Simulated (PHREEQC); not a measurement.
Dissolve 0.029 mol FeCl3, 0.1 mol CaCl2, 0.00035 mol NaHCO3 and 0.0013 mol NaCl per kg of water at 20 °C. Closed to the air; pH follows from the charge balance.

Model: ion-association model, phreeqc.dat, run in PHREEQC.

**Question.** Give the saturation index SI = log(IAP/K) of Halite (NaCl), Fe(OH)3(a) (Fe(OH)3), Hematite (Fe2O3), Goethite (FeOOH), before anything precipitates. Which could form?

**Answer.** Halite -5.24; Fe(OH)3(a) -1.23; Hematite +10.96; Goethite +4.49. Supersaturated: Hematite, Goethite. (pH 2.29.)

A positive SI says that a solid can form, not how fast.
